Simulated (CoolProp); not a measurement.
The fluid at 298.15 K and 3.38 MPa flows at 0.75 m/s in a round tube of 20 mm bore and 15 µm roughness, fully developed (64/Re and Nu = 3.66 if laminar; Colebrook and Gnielinski if turbulent). The same conditions are run with several fluids, on thermodynamics alone (safety and materials aside).

Values from CoolProp's reference Helmholtz-energy equation of state of each fluid (R134a: Tillner-Roth 1994; n-dodecane: Lemmon 2004; water: Wagner 2002; R152A: Outcalt 1996; ammonia: Gao 2020).

Rank R134a, n-dodecane, water, R152A, ammonia by Reynolds number, highest first.

R134a (89600), R152A (80700), ammonia (67900), water (16800), n-dodecane (7920)

```csv
fluid,Darcy friction factor,pressure drop (Pa/m),heat-transfer coefficient (W/(m² K)),mass flow (kg/h)
R134a,0.0216,371,1850,1040
n-dodecane,0.0339,357,671,635
water,0.0285,400,3770,847
R152A,0.0218,279,1930,771
ammonia,0.0223,190,5260,513
```

Transport values come from each fluid's own correlations; those of R134a, R152A are estimates that may be off by 10 % or more.
